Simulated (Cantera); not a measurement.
Input: 1 mol CCl4, 0.04 mol HCl, 0.1 mol H2, at 1800 °C and 10.0 Torr.

These are equilibrium values from Cantera (NASA tables, ideal gas, pure condensed phases), not measurements of a reactor. Candidate condensed phases: C, C6H6, C7H8, C8H18; 91 gas species. Kinetics and transport are ignored.

Base state: Cl 0.928, HCl 0.0601, Cl2 0.0123, H 2.49e-5, C2Cl2 1.26e-5 (mole fractions); condensed: C(graphite).

Task: What changes in the equilibrium state with this change: pressure from 10.0 Torr to 18.8 Torr?

Result: 
| species | before | after |
|---|---|---|
| Cl | 0.928 | 0.917 |
| HCl | 0.0601 | 0.0607 |
| Cl2 | 0.0123 | 0.0225 |
| H | 2.49e-5 | 1.36e-5 |
| C2Cl2 | 1.26e-5 | 2.31e-5 |
| C(graphite), mol | 1.000 | 1.000 |

Task: What changes in the equilibrium state with this change: temperature from 1800 °C to 2602 °C?

Result: 
```tsv
species	before	after
Cl	0.928	0.935
HCl	0.0601	0.0349
H	2.49e-5	0.0215
Cl2	0.0123	0.000199
C2	1.01e-9	0.000576
C3	1.18e-8	0.00581
C2H	<1e-9	0.000130
C	1.04e-8	0.00110
C(graphite), mol	1.000	0.915
```
The tables' values for CCl are old estimates; treat these amounts as uncertain.
